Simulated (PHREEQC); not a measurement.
Predominance of Ca at 25 °C: total Ca 0.0001 mol/kgw, in an inert sodium salt; pH is set by adding NaOH or an inert acid, and the ionic strength runs from 0.0016 to 0.62 mol/kgw over the map. No CO2 enters from the air. The second axis is log10 of total P in mol/kgw; Ca is present as Ca, under 0.21 atm of O2. The run lets Portlandite, Hydroxyapatite precipitate or redissolve, and no other solid.  Each point names the form that holds most of the Ca.

Model: ion-association model, wateq4f.dat, run in PHREEQC.

```
log total P | pH from 4 to 13 in steps of 0.56
  -1.2 | a  a  a  a  a  c  b  b  b  b  b  b  b  b  b  b  b
  -1.7 | a  a  a  a  a  a  b  b  b  b  b  b  b  b  b  b  b
  -2.2 | a  a  a  a  a  a  b  b  b  b  b  b  b  b  b  b  b
  -2.7 | a  a  a  a  a  a  b  b  b  b  b  b  b  b  b  b  b
  -3.2 | a  a  a  a  a  a  b  b  b  b  b  b  b  b  b  b  b
  -3.7 | a  a  a  a  a  a  a  b  b  b  b  b  b  b  b  b  b
  -4.2 | a  a  a  a  a  a  a  a  b  b  b  b  b  b  b  b  b
  -4.7 | a  a  a  a  a  a  a  a  a  a  a  a  a  a  a  a  a
  -5.2 | a  a  a  a  a  a  a  a  a  a  a  a  a  a  a  a  a
  -5.7 | a  a  a  a  a  a  a  a  a  a  a  a  a  a  a  a  a
  -6.2 | a  a  a  a  a  a  a  a  a  a  a  a  a  a  a  a  a
  -6.7 | a  a  a  a  a  a  a  a  a  a  a  a  a  a  a  a  a
  -7.2 | a  a  a  a  a  a  a  a  a  a  a  a  a  a  a  a  a
```

Key: a = Ca+2, b = Hydroxyapatite (solid), c = CaHPO4 (aq).

Phases and species missing from the database can't appear, and slow reactions may keep a real system off this map. H3PO4, which wateq4f.dat lacks, is added to it with the constant of phreeqc.dat.
